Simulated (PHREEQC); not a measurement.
Part of a PHREEQC output (ion-association model, phreeqc.dat) (species under 1e-09 mol/kgw left out):

```
Initial solution 1.

-----------------------------Solution composition------------------------------

	Elements           Molality       Moles

	Na                9.200e-04   9.200e-04
	S(6)              4.500e-02   4.500e-02
	Zn                1.700e-02   1.700e-02

----------------------------Description of solution----------------------------

                                       pH  =   1.517      Charge balance
                                       pe  =   4.000
    Specific Conductance (µS/cm,   6°C)  = 8705
                        Density (g/cm³)  =   1.00465
                               Volume (L)  =   1.00086
                        Activity of water  =   0.998
                 Ionic strength (mol/kgw)  =   8.701e-02
                       Mass of water (kg)  =   1.000e+00
                 Total alkalinity (eq/kg)  =  -5.508e-02
                       Temperature (°C)  =   5.80
                  Electrical balance (eq)  =   1.724e-11
 Percent error, 100*(Cat-|An|)/(Cat+|An|)  =   0.00
                               Iterations  =   9
                                  Total H  = 1.110675e+02
                                  Total O  = 5.568622e+01

----------------------------Distribution of species----------------------------

                                               Log       Log       Log    mole V
   Species          Molality    Activity  Molality  Activity     Gamma  cm³/mol

   H+              3.644e-02   3.043e-02    -1.438    -1.517    -0.078      0.00
   H2O             5.551e+01   9.984e-01     1.744    -0.001     0.000     18.02
Na            9.200e-04
   Na+             8.913e-04   7.117e-04    -3.050    -3.148    -0.098     -2.47
   NaSO4-          2.871e-05   2.301e-05    -4.542    -4.638    -0.096     16.10
S(6)          4.500e-02
   HSO4-           1.864e-02   1.482e-02    -1.729    -1.829    -0.100     38.53
   SO4-2           1.837e-02   7.347e-03    -1.736    -2.134    -0.398     11.37
   ZnSO4           5.863e-03   5.982e-03    -2.232    -2.223     0.009     25.94
   Zn(SO4)2-2      1.049e-03   4.184e-04    -2.979    -3.378    -0.399    -33.47
   NaSO4-          2.871e-05   2.301e-05    -4.542    -4.638    -0.096     16.10
Zn            1.700e-02
   Zn+2            1.009e-02   4.068e-03    -1.996    -2.391    -0.394    -23.29
   ZnSO4           5.863e-03   5.982e-03    -2.232    -2.223     0.009     25.94
   Zn(SO4)2-2      1.049e-03   4.184e-04    -2.979    -3.378    -0.399    -33.47

------------------------------Saturation indices-------------------------------

  Phase               SI** log IAP   log K(278 K,   1 atm)

  H2(g)           -11.06    -14.09   -3.04  H2
  H2O(g)           -2.03     -0.00    2.03  H2O
  O2(g)           -68.09    -70.81   -2.72  O2
  Zn(OH)2(e)      -10.86      0.64   11.50  Zn(OH)2

**For a gas, SI = log10(fugacity). Fugacity = pressure * phi / 1 atm.
  For ideal gases, phi = 1.
```

**Question.** What share of the S does its main species hold, and what mean charge does dissolved S carry?

**Answer.** HSO4- holds 41 % of the S; over all its species the charge per S is -1.28.

Precipitation was switched off in this run. Species that the database lacks are ignored. At this temperature some constants are extrapolated from 25 °C, and those without enthalpy data are left unchanged. Rows of some solids may be left out of the saturation table. The pe isn't typed and stays at its default of 4, so the indices of metals, sulfur and redox gases mean little. Solids whose constants lack an enthalpy keep their 25 °C log K in the table.
